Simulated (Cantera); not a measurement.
Charge: 1 mol CHF3, 0.52 mol H2, at 2650 K and 0.100 bar.

Cantera equilibrium calculation (NASA polynomials, part measured and part estimated; ideal gas, pure solids and liquids). Candidate condensed phases: C, C6H6, C7H8, C8H18; 95 gas species. Gases not in the tables: C2F6 and larger saturated fluorocarbons. Rates play no part.

Base state: HF 0.748, F 0.148, CF2 0.0922, CF 0.00745, CF4 0.00218, CF3 0.00141, H 0.000336, C3 4.47e-5 (mole fractions); condensed: C(graphite).

**Question.** What changes in the equilibrium state with this change: H2 from 0.52 to 1.9 mol?

**Answer.** 
| species | before | after |
|---|---|---|
| HF | 0.748 | 0.743 |
| H2 | 5.13e-6 | 0.188 |
| H | 0.000336 | 0.0642 |
| F | 0.148 | 0.000768 |
| CF2 | 0.0922 | 2.49e-6 |
| CF4 | 0.00218 | <1e-9 |
| CF3 | 0.00141 | <1e-9 |
| C2H2 (acetylene) | 1.01e-7 | 0.00368 |
| C4H2 | <1e-9 | 3.00e-5 |
| C(graphite), mol | 0.718 | 0.968 |

**Question.** What changes in the equilibrium state with this change: pressure from 0.100 bar to 0.133 bar?

**Answer.** 
```tsv
species	before	after
HF	0.748	0.756
F	0.148	0.133
CF2	0.0922	0.0990
CF4	0.00218	0.00335
C3	4.47e-5	3.36e-5
C	1.16e-5	8.72e-6
C(graphite), mol	0.718	0.701
```
